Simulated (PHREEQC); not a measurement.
PHREEQC input (Pitzer model, pitzer.dat):

```
SOLUTION 1
  temp 25
  units mol/kgw
  pH 7 charge
  Cl 4.469
  K 1.329
  S(6) 0.23
  Mg 1.8
END
```

Output (species under 1e-12 mol/kgw left out):

```
Initial solution 1.

-----------------------------Solution composition------------------------------

	Elements           Molality       Moles

	Cl                4.469e+00   4.469e+00
	K                 1.329e+00   1.329e+00
	Mg                1.800e+00   1.800e+00
	S(6)              2.300e-01   2.300e-01

----------------------------Description of solution----------------------------

                                       pH  =   5.359      Charge balance
                                       pe  =   4.000
    Specific Conductance (µS/cm,  25°C)  = 150616
                        Density (g/cm³)  =   1.17619
                               Volume (L)  =   1.08507
                        Activity of water  =   0.824
                 Ionic strength (mol/kgw)  =   6.959e+00
                       Mass of water (kg)  =   1.000e+00
                 Total alkalinity (eq/kg)  =  -2.283e-17
                       Temperature (°C)  =  25.00
                  Electrical balance (eq)  =   5.868e-14
 Percent error, 100*(Cat-|An|)/(Cat+|An|)  =   0.00
                               Iterations  =  14
                         Gamma iterations  =   6
                      Osmotic coefficient  =   1.36968
                         Density of water  =   0.99704
                                  Total H  = 1.110124e+02
                                  Total O  = 5.642622e+01

----------------------------Distribution of species----------------------------

                                                    MacInnes  MacInnes
                                MacInnes       Log       Log       Log    mole V
   Species          Molality    Activity  Molality  Activity     Gamma  cm³/mol

   H+              8.985e-07   4.376e-06    -6.046    -5.359     0.688      0.00
   OH-             2.029e-08   1.907e-09    -7.693    -8.720    -1.027      5.94
   H2O             5.551e+01   8.244e-01     1.744    -0.084     0.000     18.07
Cl            4.469e+00
   Cl-             4.469e+00   2.837e+00     0.650     0.453    -0.197     20.23
K             1.329e+00
   K+              1.329e+00   1.158e+00     0.124     0.064    -0.060     12.54
Mg            1.800e+00
   Mg+2            1.800e+00   4.632e+00     0.255     0.666     0.410    -17.36
   MgOH+           1.606e-06   1.355e-06    -5.794    -5.868    -0.074     (0)
S(6)          2.300e-01
   SO4-2           2.300e-01   1.414e-03    -0.638    -2.850    -2.211     27.25
   HSO4-           7.282e-07   5.895e-07    -6.138    -6.230    -0.092     42.14

------------------------------Saturation indices-------------------------------

  Phase               SI** log IAP   log K(298 K,   1 atm)

  Arcanite         -0.84     -2.72   -1.88  K2SO4
  Bischofite       -3.52      1.07    4.59  MgCl2:6H2O
  Brucite          -5.89    -16.77  -10.88  Mg(OH)2
  Carnallite       -2.84      1.58    4.42  KMgCl3:6H2O
  Epsomite         -0.92     -2.77   -1.85  MgSO4:7H2O
  H2O(g)           -1.59     -0.08    1.50  H2O
  Hexahydrite      -1.12     -2.69   -1.57  MgSO4:6H2O
  Kainite          -1.73     -1.92   -0.19  KMgClSO4:3H2O
  Kieserite        -2.00     -2.27   -0.27  MgSO4:H2O
  Leonhardite      -1.63     -2.52   -0.89  MgSO4:4H2O
  Leonite          -1.26     -5.24   -3.98  K2Mg(SO4)2:4H2O
  MgCl2_2H2O      -13.15      1.40   14.56  MgCl2:2H2O
  MgCl2_4H2O       -5.74      1.24    6.98  MgCl2:4H2O
  Misenite        -40.79    -51.59  -10.81  K8H6(SO4)7
  Pentahydrite     -1.32     -2.60   -1.28  MgSO4:5H2O
  Schoenite        -1.08     -5.41   -4.33  K2Mg(SO4)2:6H2O
  Sylvite          -0.38      0.52    0.90  KCl

**For a gas, SI = log10(fugacity). Fugacity = pressure * phi / 1 atm.
  For ideal gases, phi = 1.
```

Precipitation was switched off in this run. Rows of some solids may be left out of the saturation table. The pe isn't typed and stays at its default of 4, so the indices of metals, sulfur and redox gases mean little.
